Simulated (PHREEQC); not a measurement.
Part of a PHREEQC output (ion-association model, wateq4f.dat) (species under 1e-09 mol/kgw left out):

```
Initial solution 1.

-----------------------------Solution composition------------------------------

	Elements           Molality       Moles

	Cu(2)             5.600e-05   5.600e-05
	F                 2.000e-01   2.000e-01
	Mn(2)             2.500e-04   2.500e-04
	S(6)              3.060e-04   3.060e-04

----------------------------Description of solution----------------------------

                                       pH  =   1.972      Charge balance
                                       pe  =   4.000
                        Activity of water  =   0.997
                 Ionic strength (mol/kgw)  =   1.282e-02
                       Mass of water (kg)  =   1.000e+00
                 Total alkalinity (eq/kg)  =  -2.000e-01
                       Temperature (°C)  =  20.00
                  Electrical balance (eq)  =  -6.607e-12
 Percent error, 100*(Cat-|An|)/(Cat+|An|)  =  -0.00
                               Iterations  =   9
                                  Total H  = 1.112124e+02
                                  Total O  = 5.550744e+01

----------------------------Distribution of species----------------------------

                                               Log       Log       Log    mole V
   Species          Molality    Activity  Molality  Activity     Gamma  cm³/mol

   H+              1.176e-02   1.066e-02    -1.929    -1.972    -0.043      0.00
   H2O             5.551e+01   9.971e-01     1.744    -0.001     0.000     18.05
Cu(2)         5.600e-05
   Cu+2            5.045e-05   3.277e-05    -4.297    -4.484    -0.187     (0)
   CuF+            4.798e-06   4.281e-06    -5.319    -5.368    -0.050     (0)
   CuSO4           7.477e-07   7.500e-07    -6.126    -6.125     0.001     (0)
F             2.000e-01
   HF              1.096e-01   1.099e-01    -0.960    -0.959     0.001     (0)
   H2F2            3.754e-02   3.765e-02    -1.426    -1.424     0.001     (0)
   F-              8.452e-03   7.521e-03    -2.073    -2.124    -0.051     (0)
   HF2-            3.419e-03   3.043e-03    -2.466    -2.517    -0.051     (0)
   MnF+            8.994e-06   8.048e-06    -5.046    -5.094    -0.048     (0)
   CuF+            4.798e-06   4.281e-06    -5.319    -5.368    -0.050     (0)
Mn(2)         2.500e-04
   Mn+2            2.381e-04   1.547e-04    -3.623    -3.811    -0.187     (0)
   MnF+            8.994e-06   8.048e-06    -5.046    -5.094    -0.048     (0)
   MnSO4           2.889e-06   2.898e-06    -5.539    -5.538     0.001     (0)
S(6)          3.060e-04
   SO4-2           1.814e-04   1.161e-04    -3.741    -3.935    -0.194     (0)
   HSO4-           1.210e-04   1.081e-04    -3.917    -3.966    -0.049     (0)
   MnSO4           2.889e-06   2.898e-06    -5.539    -5.538     0.001     (0)
   CuSO4           7.477e-07   7.500e-07    -6.126    -6.125     0.001     (0)

------------------------------Saturation indices-------------------------------

  Phase               SI** log IAP   log K(293 K,   1 atm)

  Antlerite       -17.79     -9.50    8.29  Cu3(OH)4SO4
  Birnessite      -31.52     12.08   43.60  MnO2
  Brochantite     -25.39    -10.05   15.34  Cu4(OH)6SO4
  Chalcanthite     -5.77     -8.43   -2.66  CuSO4:5H2O
  Cu(OH)2          -9.37     -0.54    8.83  Cu(OH)2
  CuF2             -8.28     -8.73   -0.45  CuF2
  CuF2:2H2O        -4.23     -8.73   -4.50  CuF2:2H2O
  CuOCuSO4        -20.94     -8.96   11.97  CuO:CuSO4
  CuSO4           -11.66     -8.42    3.24  CuSO4
  H2(g)           -11.94    -15.07   -3.13  H2
  H2O(g)           -1.64     -0.00    1.64  H2O
  Hausmannite     -49.95     12.34   62.29  Mn3O4
  Langite         -27.33    -10.05   17.29  Cu4(OH)6SO4:H2O
  Manganite       -19.24      6.10   25.34  MnOOH
  MnSO4           -10.61     -7.75    2.86  MnSO4
  Nsutite         -30.49     12.08   42.56  MnO2
  O2(g)           -61.02    -63.88   -2.85  O2
  Pyrochroite     -15.07      0.13   15.20  Mn(OH)2
  Pyrolusite      -30.12     12.08   42.19  MnO2
  Tenorite         -8.35     -0.54    7.81  CuO

**For a gas, SI = log10(fugacity). Fugacity = pressure * phi / 1 atm.
  For ideal gases, phi = 1.
```

### Question
What share of the S does its main species hold, and what mean charge does dissolved S carry?

### Answer
SO4-2 holds 59 % of the S; over all its species the charge per S is -1.58.

No solid was allowed to form. Complexes and solids missing from the database can't appear. wateq4f.dat counts part of the HF as a dimer, H2F2, which phreeqc.dat doesn't know; its constant is uncertain. Rows of some solids may be left out of the saturation table. The pe isn't typed and stays at its default of 4, so the indices of metals, sulfur and redox gases mean little.
